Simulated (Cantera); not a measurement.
Predominance diagram of Cu at 1275 K against the partial pressures of O₂ and H₂O (log10, bar). Cantera with NASA thermochemical tables; ideal gases at 1 bar, condensed phases pure. Candidates: Cu(s), CuO(s), Cu(OH)₂(s), Cu₂O(s). Only these pure phases compete in this equilibrium. 

Which phase is stable at these pairs, and which metal-bearing vapour leads over it? (-15.7, 0); (-13.1, -10); (-14.4, -4); (-15.7, -10); (-3.9, -20); (-10.5, -2); (-9.2, -6)


```csv
log p(O₂),log p(H₂O),phase,chief vapour,log p (bar)
-15.7,0,Cu(s),Cu,-7.1
-13.1,-10,Cu(s),Cu,-7.1
-14.4,-4,Cu(s),Cu,-7.1
-15.7,-10,Cu(s),Cu,-7.1
-3.9,-20,Cu₂O(s),Cu,-7.6
-10.5,-2,Cu(s),Cu,-7.1
-9.2,-6,Cu(s),Cu,-7.1
```
